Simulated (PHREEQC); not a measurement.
PHREEQC input (Pitzer model, pitzer.dat):

```
SOLUTION 1
  temp 13
  units mol/kgw
  pH 7 charge
  C(4) 0.68
  Na 1.36
  Cl 0.12
  K 4.02
END
```

Output (species under 1e-10 mol/kgw left out):

```
Initial solution 1.

-----------------------------Solution composition------------------------------

	Elements           Molality       Moles

	C(4)              6.800e-01   6.800e-01
	Cl                1.200e-01   1.200e-01
	K                 4.020e+00   4.020e+00
	Na                1.360e+00   1.360e+00

----------------------------Description of solution----------------------------

                                       pH  =  15.566      Charge balance
                                       pe  =   4.000
    Specific Conductance (µS/cm,  13°C)  = 288980
                        Density (g/cm³)  =   1.20983
                               Volume (L)  =   1.07439
                        Activity of water  =   0.778
                 Ionic strength (mol/kgw)  =   6.060e+00
                       Mass of water (kg)  =   1.000e+00
                 Total alkalinity (eq/kg)  =   5.260e+00
                       Total CO2 (mol/kg)  =   6.800e-01
                       Temperature (°C)  =  13.00
                  Electrical balance (eq)  =  -1.317e-10
 Percent error, 100*(Cat-|An|)/(Cat+|An|)  =  -0.00
                               Iterations  =  18
                         Gamma iterations  =   5
                      Osmotic coefficient  =   1.38530
                         Density of water  =   0.99938
                                  Total H  = 1.149124e+02
                                  Total O  = 6.144622e+01

----------------------------Distribution of species----------------------------

                                                    MacInnes  MacInnes
                                MacInnes       Log       Log       Log    mole V
   Species          Molality    Activity  Molality  Activity     Gamma  cm³/mol

   OH-             3.900e+00   1.094e+01     0.591     1.039     0.448      3.89
   H2O             5.551e+01   7.776e-01     1.744    -0.109     0.000     18.03
C(4)          6.800e-01
   CO3-2           6.800e-01   1.708e-01    -0.167    -0.767    -0.600      8.88
   HCO3-           2.450e-06   1.345e-06    -5.611    -5.871    -0.261     37.73
Cl            1.200e-01
   Cl-             1.200e-01   7.102e-02    -0.921    -1.149    -0.228     19.71
K             4.020e+00
   K+              4.020e+00   3.296e+00     0.604     0.518    -0.086     12.16
Na            1.360e+00
   Na+             1.360e+00   6.134e-01     0.134    -0.212    -0.346      0.98

------------------------------Saturation indices-------------------------------

  Phase               SI** log IAP   log K(286 K,   1 atm)

  CO2(g)          -13.59    -14.90   -1.31  CO2
  H2O(g)           -1.93     -0.11    1.83  H2O
  Halite           -2.91     -1.36    1.55  NaCl
  Kalicinite       -5.88    -15.82   -9.94  KHCO3
  Nahcolite        -5.80    -16.55  -10.74  NaHCO3
  Natron           -1.46     -2.28   -0.82  Na2CO3:10H2O
  Sylvite          -1.39     -0.63    0.76  KCl
  Trona            -6.57    -17.96  -11.38  Na3H(CO3)2:2H2O

**For a gas, SI = log10(fugacity). Fugacity = pressure * phi / 1 atm.
  For ideal gases, phi = 1.
```

Precipitation was switched off in this run. In brines, pH and single-ion activities rest on the MacInnes convention. Constants without temperature data keep their 25 °C values here. Rows of some solids may be left out of the saturation table. The pe isn't typed and stays at its default of 4, so the indices of metals, sulfur and redox gases mean little. Solids whose constants lack an enthalpy keep their 25 °C log K in the table.
